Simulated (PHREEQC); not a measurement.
PHREEQC input (ion-association model, phreeqc.dat):

```
SOLUTION 1
  temp 20
  units mmol/kgw
  pH 7 charge
  F 10.7
  K 7.3
  Si 0.00029
END
```

Output (species under 1e-12 mol/kgw left out):

```
Initial solution 1.

-----------------------------Solution composition------------------------------

	Elements           Molality       Moles

	F                 1.070e-02   1.070e-02
	K                 7.300e-03   7.300e-03
	Si                2.900e-07   2.900e-07

----------------------------Description of solution----------------------------

                                       pH  =   3.501      Charge balance
                                       pe  =   4.000
    Specific Conductance (µS/cm,  20°C)  = 894
                        Density (g/cm³)  =   0.99860
                               Volume (L)  =   1.00189
                        Activity of water  =   1.000
                 Ionic strength (mol/kgw)  =   7.642e-03
                       Mass of water (kg)  =   1.000e+00
                 Total alkalinity (eq/kg)  =  -3.400e-03
                       Temperature (°C)  =  20.00
                  Electrical balance (eq)  =  -1.357e-16
 Percent error, 100*(Cat-|An|)/(Cat+|An|)  =  -0.00
                               Iterations  =  20
                                  Total H  = 1.110158e+02
                                  Total O  = 5.550622e+01

----------------------------Distribution of species----------------------------

                                               Log       Log       Log    mole V
   Species          Molality    Activity  Molality  Activity     Gamma  cm³/mol

   H+              3.418e-04   3.152e-04    -3.466    -3.501    -0.035      0.00
   OH-             2.382e-11   2.171e-11   -10.623   -10.663    -0.040     -4.27
   H2O             5.551e+01   9.997e-01     1.744    -0.000     0.000     18.05
F             1.070e-02
   F-              7.558e-03   6.890e-03    -2.122    -2.162    -0.040     -1.34
   HF              2.974e-03   2.980e-03    -2.527    -2.526     0.001     12.26
   HF2-            8.273e-05   7.554e-05    -4.082    -4.122    -0.039     21.86
   SiF6-2          2.899e-07   2.030e-07    -6.538    -6.692    -0.155     42.43
K             7.300e-03
   K+              7.300e-03   6.657e-03    -2.137    -2.177    -0.040      8.88
Si            2.900e-07
   SiF6-2          2.899e-07   2.030e-07    -6.538    -6.692    -0.155     42.43
   H4SiO4          7.929e-11   7.943e-11   -10.101   -10.100     0.001     52.53

------------------------------Saturation indices-------------------------------

  Phase               SI** log IAP   log K(293 K,   1 atm)

  Chalcedony       -6.49    -10.10   -3.61  SiO2
  H2(g)           -15.04    -18.13   -3.09  H2
  H2O(g)           -1.63     -0.00    1.63  H2O
  O2(g)           -54.91    -57.76   -2.85  O2
  Quartz           -6.04    -10.10   -4.06  SiO2
  SiO2(a)          -7.35    -10.10   -2.75  SiO2

**For a gas, SI = log10(fugacity). Fugacity = pressure * phi / 1 atm.
  For ideal gases, phi = 1.
```

Precipitation was switched off in this run. SiF6-2 is the database's only silicon fluoride. Rows of some solids may be left out of the saturation table. The pe isn't typed and stays at its default of 4, so the indices of metals, sulfur and redox gases mean little.
